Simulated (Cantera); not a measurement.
Cantera run:

```python
import numpy as np
import cantera as ct

gas_names = [...]  # 105 gases of nasa_gas.yaml made of C, H, N, Si
cond_names = """
    C(gr) C6H6(L) C7H8(L) C8H18(L),n-octa Si(cr) Si(L) SiC(b) Si3N4(a)
""".split()


# ... load() reads the species with a 1 bar reference pressure and builds the phases ...
atoms = {
    'Si3N4': {'Si': 3, 'N': 4},
    'C': {'C': 1},
    'H2': {'H': 2},
}
top_T = {'C(gr)': 4500, 'SiC(b)': 3050, 'Si3N4(a)': 2400}  # K; cautious upper limits of use, not melting points


# ... equilibrate(T, P, feed) seeds the gas with the atoms and calls Mixture.equilibrate('TP', solver="vcs", rtol=1e-11, max_steps=5000) ...
results = []
P = 550  # Pa
for T in [2273, 2323, 2373, 2423, 2473, 2523, 2573, 2623, 2673, 2723, 2773, 2823]:
    for m in [0.0047, 0.0076, 0.012, 0.02, 0.032, 0.051, 0.082, 0.13, 0.21, 0.34]:
        feed = {'Si3N4': 1, 'C': m, 'H2': 4.8}  # mol
        mix = equilibrate(T, P, feed)
        results.append((T, P, feed, dict(zip(mix.species_names, mix.species_moles))))

for T, P, feed, n in results:
    print(f"{T:7g} {feed['C']:10.4g}  " + (" + ".join(c for c in cond_names if n.get(c, 0) > 1e-12) or "gas only"))
```

Output:

```
   2273     0.0047  Si(L)
   2273     0.0076  Si(L)
   2273      0.012  Si(L)
   2273       0.02  Si(L)
   2273      0.032  Si(L)
   2273      0.051  Si(L)
   2273      0.082  Si(L)
   2273       0.13  Si(L) + SiC(b)
   2273       0.21  Si(L) + SiC(b)
   2273       0.34  Si(L) + SiC(b)
   2323     0.0047  Si(L)
   2323     0.0076  Si(L)
   2323      0.012  Si(L)
   2323       0.02  Si(L)
   2323      0.032  Si(L)
   2323      0.051  Si(L)
   2323      0.082  Si(L)
   2323       0.13  Si(L)
   2323       0.21  Si(L) + SiC(b)
   2323       0.34  Si(L) + SiC(b)
   2373     0.0047  gas only
   2373     0.0076  gas only
   2373      0.012  gas only
   2373       0.02  gas only
   2373      0.032  gas only
   2373      0.051  gas only
   2373      0.082  gas only
   2373       0.13  gas only
   2373       0.21  gas only
   2373       0.34  SiC(b)
   2423     0.0047  gas only
   2423     0.0076  gas only
   2423      0.012  gas only
   2423       0.02  gas only
   2423      0.032  gas only
   2423      0.051  gas only
   2423      0.082  gas only
   2423       0.13  gas only
   2423       0.21  gas only
   2423       0.34  gas only
   2473     0.0047  gas only
   2473     0.0076  gas only
   2473      0.012  gas only
   2473       0.02  gas only
   2473      0.032  gas only
   2473      0.051  gas only
   2473      0.082  gas only
   2473       0.13  gas only
   2473       0.21  gas only
   2473       0.34  gas only
   2523     0.0047  gas only
   2523     0.0076  gas only
   2523      0.012  gas only
   2523       0.02  gas only
   2523      0.032  gas only
   2523      0.051  gas only
   2523      0.082  gas only
   2523       0.13  gas only
   2523       0.21  gas only
   2523       0.34  gas only
   2573     0.0047  gas only
   2573     0.0076  gas only
   2573      0.012  gas only
   2573       0.02  gas only
   2573      0.032  gas only
   2573      0.051  gas only
   2573      0.082  gas only
   2573       0.13  gas only
   2573       0.21  gas only
   2573       0.34  gas only
   2623     0.0047  gas only
   2623     0.0076  gas only
   2623      0.012  gas only
   2623       0.02  gas only
   2623      0.032  gas only
   2623      0.051  gas only
   2623      0.082  gas only
   2623       0.13  gas only
   2623       0.21  gas only
   2623       0.34  gas only
   2673     0.0047  gas only
   2673     0.0076  gas only
   2673      0.012  gas only
   2673       0.02  gas only
   2673      0.032  gas only
   2673      0.051  gas only
   2673      0.082  gas only
   2673       0.13  gas only
   2673       0.21  gas only
   2673       0.34  gas only
   2723     0.0047  gas only
   2723     0.0076  gas only
   2723      0.012  gas only
   2723       0.02  gas only
   2723      0.032  gas only
   2723      0.051  gas only
   2723      0.082  gas only
   2723       0.13  gas only
   2723       0.21  gas only
   2723       0.34  gas only
   2773     0.0047  gas only
   2773     0.0076  gas only
   2773      0.012  gas only
   2773       0.02  gas only
   2773      0.032  gas only
   2773      0.051  gas only
   2773      0.082  gas only
   2773       0.13  gas only
   2773       0.21  gas only
   2773       0.34  gas only
   2823     0.0047  gas only
   2823     0.0076  gas only
   2823      0.012  gas only
   2823       0.02  gas only
   2823      0.032  gas only
   2823      0.051  gas only
   2823      0.082  gas only
   2823       0.13  gas only
   2823       0.21  gas only
   2823       0.34  gas only
```

Method: chemical equilibrium by Gibbs-energy minimisation in Cantera with the NASA 1993 tables (ideal gas, pure condensed phases). Mutual solubility and eutectic melting of coexisting phases are not modelled.
